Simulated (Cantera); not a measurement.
A perfectly stirred reactor is fed with 5.94 % C2H4, 19.8 % O2, 74.3 % N2, equivalence ratio 0.90, at 5.00 bar; it is adiabatic with a 800 K inlet, and is followed from long to short residence time, starting on the burning branch (τ in s: 0.036, 0.014, 0.0058, 0.0023, 0.00092, 0.00037, 0.00015, 5.9e-05, 2.3e-05).

Computed with Cantera and GRI-Mech 3.0 (53 species, 325 reactions). GRI-Mech 3.0 was tuned for natural gas; its chemistry of ethylene as a main component is partial and can be far from experiment.

x: mole fraction; the columns are a selection and need not sum to one.

| τ (s) | T (K) | x C2H4 | x O2 | x H2O2 | x N2O | x H2O |
|---|---|---|---|---|---|---|
| 0.036 | 2586 | [?] | 0.0231 | 3.15e-7 | 1.03e-6 | 0.110 |
| 0.014 | 2585 | [?] | 0.0235 | 3.17e-7 | 1.05e-6 | 0.110 |
| 0.0058 | 2583 | [?] | 0.0244 | 3.21e-7 | 1.07e-6 | 0.110 |
| 0.0023 | 2574 | [?] | 0.0257 | 3.24e-7 | 1.08e-6 | 0.109 |
| 0.00092 | 2553 | [?] | 0.0275 | 3.25e-7 | 1.04e-6 | 0.108 |
| 0.00037 | 2508 | [?] | 0.0301 | 3.33e-7 | 9.64e-7 | 0.106 |
| 0.00015 | 2438 | [?] | 0.0334 | 3.69e-7 | 8.67e-7 | 0.103 |
| 5.9e-5 | 2345 | [?] | 0.0374 | 4.55e-7 | 7.65e-7 | 0.0991 |
| 2.3e-5 | 2236 | [?] | 0.0426 | 5.98e-7 | 6.71e-7 | 0.0950 |

Task: Complete the blanks.

Result: 
- 0.036, x C2H4: 2.94e-7
- 0.014, x C2H4: 7.43e-7
- 0.0058, x C2H4: 1.74e-6
- 0.0023, x C2H4: 4.16e-6
- 0.00092, x C2H4: 9.47e-6
- 0.00037, x C2H4: 2.02e-5
- 0.00015, x C2H4: 4.10e-5
- 5.9e-5, x C2H4: 8.56e-5
- 2.3e-5, x C2H4: 0.000195
